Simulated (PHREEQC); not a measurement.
A made-up water analysis in mg/kgw, 25 °C, pH 5.89, pe 9.9: Na 1.5; K 5.52; Ca 1.96; Mg 1.25; Cl 2.5; S(6) as SO4 8.8; Alkalinity as HCO3 8.82; N(5) as NO3 0.0221; Ba 0.324.

Valence states are taken as typed.

Computed with PHREEQC (ion-association model, phreeqc.dat).

Each row changes one thing in this solution. Precipitation was switched off in this run.

```json
[
 {"case": "as made", "CO2 (mol/kgw)": "0.000411", "HCO3- (mol/kgw)": "0.000146", "Ba+2 (mol/kgw)": "2.27e-6", "MgSO4 (mol/kgw)": "8.54e-7", "CaSO4 (mol/kgw)": "6.19e-7", "BaSO4 (mol/kgw)": "8.22e-8", "SI of Barite (BaSO4)": "+0.06", "SI of Gypsum (CaSO4:2H2O)": "-3.88"},
 {"case": "all concentrations times 3 at the same typed pH", "CO2 (mol/kgw)": "0.00120", "HCO3- (mol/kgw)": "0.000434", "Ba+2 (mol/kgw)": "6.47e-6", "MgSO4 (mol/kgw)": "6.28e-6", "CaSO4 (mol/kgw)": "4.57e-6", "BaSO4 (mol/kgw)": "5.88e-7", "SI of Barite (BaSO4)": "?", "SI of Gypsum (CaSO4:2H2O)": "-3.01"},
 {"case": "Ca from 1.96 to 0.98 mg/kgw", "CO2 (mol/kgw)": "0.000411", "HCO3- (mol/kgw)": "0.000146", "Ba+2 (mol/kgw)": "2.27e-6", "MgSO4 (mol/kgw)": "8.65e-7", "CaSO4 (mol/kgw)": "?", "BaSO4 (mol/kgw)": "8.31e-8", "SI of Barite (BaSO4)": "+0.06", "SI of Gypsum (CaSO4:2H2O)": "-4.17"},
 {"case": "pH from 5.89 to 5.5 at the same alkalinity", "CO2 (mol/kgw)": "0.00102", "HCO3- (mol/kgw)": "0.000148", "Ba+2 (mol/kgw)": "2.27e-6", "MgSO4 (mol/kgw)": "8.54e-7", "CaSO4 (mol/kgw)": "?", "BaSO4 (mol/kgw)": "?", "SI of Barite (BaSO4)": "+0.06", "SI of Gypsum (CaSO4:2H2O)": "-3.88"},
 {"case": "temperature from 25 to 75 °C at the same typed pH", "CO2 (mol/kgw)": "?", "HCO3- (mol/kgw)": "0.000146", "Ba+2 (mol/kgw)": "2.27e-6", "MgSO4 (mol/kgw)": "2.39e-6", "CaSO4 (mol/kgw)": "8.13e-7", "BaSO4 (mol/kgw)": "7.85e-8", "SI of Barite (BaSO4)": "-0.28", "SI of Gypsum (CaSO4:2H2O)": "-3.76"}
]
```

### Question
Complete the blanks.

### Answer

- all concentrations times 3 at the same typed pH, SI of Barite (BaSO4): +0.91
- Ca from 1.96 to 0.98 mg/kgw, CaSO4 (mol/kgw): 3.13e-7
- pH from 5.89 to 5.5 at the same alkalinity, CaSO4 (mol/kgw): 6.18e-7
- pH from 5.89 to 5.5 at the same alkalinity, BaSO4 (mol/kgw): 8.21e-8
- temperature from 25 to 75 °C at the same typed pH, CO2 (mol/kgw): 0.000382

Some of these states are supersaturated (in Barite, for instance). Away from 25 °C the constants follow the database's enthalpies or fits; those with neither stay at their 25 °C values.
